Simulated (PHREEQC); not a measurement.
Part of a PHREEQC output (ion-association model, wateq4f.dat) (species under 1e-09 mol/kgw left out):

```
Initial solution 1.

-----------------------------Solution composition------------------------------

	Elements           Molality       Moles

	C(4)              7.600e-02   7.600e-02
	Cl                4.000e-03   4.000e-03
	F                 1.800e-04   1.800e-04
	K                 7.600e-02   7.600e-02
	Li                4.000e-03   4.000e-03
	Na                1.800e-04   1.800e-04

----------------------------Description of solution----------------------------

                                       pH  =   8.006      Charge balance
                                       pe  =   4.000
                        Activity of water  =   0.997
                 Ionic strength (mol/kgw)  =   8.133e-02
                       Mass of water (kg)  =   1.000e+00
                 Total alkalinity (eq/kg)  =   7.600e-02
                       Total CO2 (mol/kg)  =   7.600e-02
                       Temperature (°C)  =  80.00
                  Electrical balance (eq)  =   7.489e-13
 Percent error, 100*(Cat-|An|)/(Cat+|An|)  =   0.00
                               Iterations  =   6
                                  Total H  = 1.110861e+02
                                  Total O  = 5.573303e+01

----------------------------Distribution of species----------------------------

                                               Log       Log       Log    mole V
   Species          Molality    Activity  Molality  Activity     Gamma  cm³/mol

   OH-             3.268e-05   2.469e-05    -4.486    -4.607    -0.122     (0)
   H+              1.206e-08   9.867e-09    -7.919    -8.006    -0.087      0.00
   H2O             5.551e+01   9.973e-01     1.744    -0.001     0.000     18.54
C(4)          7.600e-02
   HCO3-           7.360e-02   5.751e-02    -1.133    -1.240    -0.107     (0)
   CO2             1.217e-03   1.240e-03    -2.915    -2.907     0.008     (0)
   CO3-2           1.171e-03   4.365e-04    -2.932    -3.360    -0.428     (0)
   NaCO3-          1.359e-05   1.062e-05    -4.867    -4.974    -0.107     (0)
   NaHCO3          3.988e-06   4.064e-06    -5.399    -5.391     0.008     (0)
Cl            4.000e-03
   Cl-             4.000e-03   3.030e-03    -2.398    -2.518    -0.121     (0)
F             1.800e-04
   F-              1.800e-04   1.360e-04    -3.745    -3.867    -0.122     (0)
   NaF             9.649e-09   9.832e-09    -8.016    -8.007     0.008     (0)
   HF              5.847e-09   5.957e-09    -8.233    -8.225     0.008     (0)
K             7.600e-02
   K+              7.600e-02   5.758e-02    -1.119    -1.240    -0.121     (0)
Li            4.000e-03
   Li+             4.000e-03   3.154e-03    -2.398    -2.501    -0.103     (0)
Na            1.800e-04
   Na+             1.624e-04   1.257e-04    -3.789    -3.901    -0.111     (0)
   NaCO3-          1.359e-05   1.062e-05    -4.867    -4.974    -0.107     (0)
   NaHCO3          3.988e-06   4.064e-06    -5.399    -5.391     0.008     (0)
   NaF             9.649e-09   9.832e-09    -8.016    -8.007     0.008     (0)

------------------------------Saturation indices-------------------------------

  Phase               SI** log IAP   log K(353 K,   1 atm)

  CO2(g)           -1.01     -2.91   -1.90  CO2
  H2(g)           -24.01    -27.36   -3.35  H2
  H2O(g)           -0.31     -0.00    0.31  H2O
  Halite           -8.11     -6.42    1.69  NaCl
  Nahcolite        -5.02     -5.14   -0.12  NaHCO3
  Natron          -11.66    -11.17    0.49  Na2CO3:10H2O
  O2(g)           -19.57    -22.67   -3.11  O2
  Thermonatrite   -10.97    -11.16   -0.19  Na2CO3:H2O
  Trona           -13.46    -16.31   -2.85  NaHCO3:Na2CO3:2H2O

**For a gas, SI = log10(fugacity). Fugacity = pressure * phi / 1 atm.
  For ideal gases, phi = 1.
```

What share of the Na does its main species hold, and what mean charge does dissolved Na carry?

Na+ holds 90 % of the Na; over all its species the charge per Na is 0.83.

No solid was allowed to form. Constants without temperature data keep their 25 °C values here. Rows of some solids may be left out of the saturation table. The pe isn't typed and stays at its default of 4, so the indices of metals, sulfur and redox gases mean little. Solids whose constants lack an enthalpy keep their 25 °C log K in the table.
